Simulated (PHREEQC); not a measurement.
Part of a PHREEQC output (ion-association model, wateq4f.dat) (species under 1e-09 mol/kgw left out):

```
Initial solution 1.

-----------------------------Solution composition------------------------------

	Elements           Molality       Moles

	B                 4.700e-03   4.700e-03
	Cl                8.600e-04   8.600e-04
	F                 1.880e-02   1.880e-02
	Pb                4.300e-04   4.300e-04

----------------------------Description of solution----------------------------

                                       pH  =   2.394      Charge balance
                                       pe  =   4.000
                        Activity of water  =   1.000
                 Ionic strength (mol/kgw)  =   5.596e-03
                       Mass of water (kg)  =   1.000e+00
                 Total alkalinity (eq/kg)  =  -1.880e-02
                       Temperature (°C)  =  25.00
                  Electrical balance (eq)  =   2.262e-14
 Percent error, 100*(Cat-|An|)/(Cat+|An|)  =   0.00
                               Iterations  =  13
                                  Total H  = 1.110248e+02
                                  Total O  = 5.551004e+01

----------------------------Distribution of species----------------------------

                                               Log       Log       Log    mole V
   Species          Molality    Activity  Molality  Activity     Gamma  cm³/mol

   H+              4.335e-03   4.034e-03    -2.363    -2.394    -0.031      0.00
   H2O             5.551e+01   9.997e-01     1.744    -0.000     0.000     18.07
B             4.700e-03
   BF4-            3.201e-03   2.946e-03    -2.495    -2.531    -0.036     (0)
   H3BO3           1.116e-03   1.117e-03    -2.952    -2.952     0.001     (0)
   BF3OH-          2.874e-04   2.646e-04    -3.542    -3.577    -0.036     (0)
   BF2(OH)2-       9.588e-05   8.827e-05    -4.018    -4.054    -0.036     (0)
   BF(OH)3-        3.273e-07   3.013e-07    -6.485    -6.521    -0.036     (0)
Cl            8.600e-04
   Cl-             8.498e-04   7.839e-04    -3.071    -3.106    -0.035     (0)
   PbCl+           1.021e-05   9.431e-06    -4.991    -5.025    -0.035     (0)
   PbCl2           1.170e-08   1.172e-08    -7.932    -7.931     0.001     (0)
F             1.880e-02
   HF              4.094e-03   4.099e-03    -2.388    -2.387     0.001     (0)
   BF4-            3.201e-03   2.946e-03    -2.495    -2.531    -0.036     (0)
   F-              7.346e-04   6.776e-04    -3.134    -3.169    -0.035     (0)
   BF3OH-          2.874e-04   2.646e-04    -3.542    -3.577    -0.036     (0)
   BF2(OH)2-       9.588e-05   8.827e-05    -4.018    -4.054    -0.036     (0)
   H2F2            4.373e-05   4.378e-05    -4.359    -4.359     0.001     (0)
   HF2-            1.155e-05   1.066e-05    -4.937    -4.972    -0.035     (0)
   PbF+            3.943e-06   3.641e-06    -5.404    -5.439    -0.035     (0)
   BF(OH)3-        3.273e-07   3.013e-07    -6.485    -6.521    -0.036     (0)
   PbF2            5.031e-08   5.037e-08    -7.298    -7.298     0.001     (0)
Pb            4.300e-04
   Pb+2            4.158e-04   3.022e-04    -3.381    -3.520    -0.139     (0)
   PbCl+           1.021e-05   9.431e-06    -4.991    -5.025    -0.035     (0)
   PbF+            3.943e-06   3.641e-06    -5.404    -5.439    -0.035     (0)
   PbF2            5.031e-08   5.037e-08    -7.298    -7.298     0.001     (0)
   PbCl2           1.170e-08   1.172e-08    -7.932    -7.931     0.001     (0)
   PbOH+           1.582e-09   1.460e-09    -8.801    -8.836    -0.035     (0)

------------------------------Saturation indices-------------------------------

  Phase               SI** log IAP   log K(298 K,   1 atm)

  Cotunnite        -4.96     -9.73   -4.77  PbCl2
  H2(g)           -12.79    -15.94   -3.15  H2
  H2O(g)           -1.51     -0.00    1.51  H2O
  Litharge        -11.45      1.27   12.72  PbO
  Massicot        -11.64      1.27   12.91  PbO
  Matlockite       -0.36     -9.79   -9.43  PbClF
  Minium          -57.10     16.59   73.69  Pb3O4
  O2(g)           -57.61    -60.50   -2.89  O2
  Pb(BO2)2        -12.24     -4.63    7.61  Pb(BO2)2
  Pb(OH)2          -6.88      1.27    8.15  Pb(OH)2
  Pb2O(OH)2       -23.66      2.54   26.20  PbO:Pb(OH)2
  Pb2O3           -45.71     15.33   61.04  Pb2O3
  PbF2             -2.42     -9.86   -7.44  PbF2
  PbMetal         -15.79    -11.52    4.27  Pb
  PbO:0.3H2O      -11.71      1.27   12.98  PbO:0.33H2O
  Plattnerite     -35.24     14.06   49.30  PbO2

**For a gas, SI = log10(fugacity). Fugacity = pressure * phi / 1 atm.
  For ideal gases, phi = 1.
```

**Question.** What share of the B does its main species hold, and what mean charge does dissolved B carry?

**Answer.** BF4- holds 68 % of the B; over all its species the charge per B is -0.76.

No solid was allowed to form. Species that the database lacks are ignored. Real BF4- forms and hydrolyses slowly; the run takes it at equilibrium. Rows of some solids may be left out of the saturation table. The pe isn't typed and stays at its default of 4, so the indices of metals, sulfur and redox gases mean little.
